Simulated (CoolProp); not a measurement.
A single-stage vapour-compression cycle with the fluid: evaporating at 321.15 K (dew point), condensing at 353.15 K (bubble point), superheat 2 K, subcooling 8 K, compressor efficiency 0.9, no pressure losses. The same conditions are run with several fluids, on thermodynamics alone (safety and materials aside).

Computed with CoolProp (reference Helmholtz-energy equation of state of each fluid (R1224YDZ: Akasaka 2023; propane: Lemmon 2009; ammonia: Gao 2020; R152A: Outcalt 1996; 1-butene: Lemmon 2005; isohexane: Lemmon 2006)).

### Question
Rank R1224YDZ, propane, ammonia, R152A, 1-butene, isohexane by cooling COP, highest first.

### Answer
isohexane (8.35), R1224YDZ (8.11), 1-butene (8.04), ammonia (7.87), R152A (7.68), propane (6.94)

| fluid | pressure ratio | discharge temperature (K) | refrigerating effect (kJ/kg) | volumetric capacity (kJ/m³) |
|---|---|---|---|---|
| R1224YDZ | 2.36 | 353.1 | 125 | 2380 |
| propane | 1.91 | 360.3 | 218 | 7890 |
| ammonia | 2.15 | 387.8 | 943 | 13900 |
| R152A | 2.09 | 364.0 | 203 | 7030 |
| 1-butene | 2.11 | 354.3 | 276 | 3750 |
| isohexane | 2.71 | 353.2 | 277 | 623 |

The compression ends wet for: R1224YDZ; isohexane.
